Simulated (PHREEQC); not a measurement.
Solution A (0.0027 mol/kgw NH4HS, 0.013 mol/kgw NaHCO3 and 0.0045 mol/kgw NaAsO2) is mixed with solution B (21 mmol/kgw NH3, 5.7 mmol/kgw K2SiO3 and 0.32 mmol/kgw K2CO3) at 25 °C; shares are by mass of water, 1 kg in all. No oxygen is let in. The system is closed to CO2. Slow redox steps are shut off: ammonium isn't oxidised, carbonate isn't reduced. The run lets Chalcedony, Arsenolite, Orpiment, Nahcolite, Natron precipitate or redissolve, and no other solid.

The numbers come from PHREEQC with the ion-association model, wateq4f.dat.

Question: Predict pH at share of solution B = 0.3, 0.9, 1.

Answer: 
```csv
share of solution B,pH
0.3,10.03
0.9,11.51
1,11.70
```

Chalcedony forms slowly in practice; the run takes equilibrium as reached. The polysulfide entries of wateq4f.dat were taken out for this run. The database's pK near 12.9 for HS-/S-2 is now thought far too low, so its S-2 is overstated.
